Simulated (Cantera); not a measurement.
A freely propagating, adiabatic, planar premixed flame of C₂H₆ : O₂ : N₂ = 1 : 2.92 : 11 (molar parts), unburnt at 450 K and 1.00 bar; mixture-averaged transport, grid criteria slope 0.08 and curve 0.16, no radiation.

Computed with Cantera and GRI-Mech 3.0 (53 species, 325 reactions). Burning velocities carry a grid error of a few per cent, more on coarse grids.

**Question.** Predict: laminar burning velocity; thermal thickness; peak x(C₂H); peak x(CH₂O).

**Answer.** 
```json
{
  "laminar_burning_velocity": "80.6 cm/s",
  "thermal_thickness": "0.323 mm",
  "peak x(C₂H)": "4.67e-6",
  "peak x(CH₂O)": "0.00226"
}
```
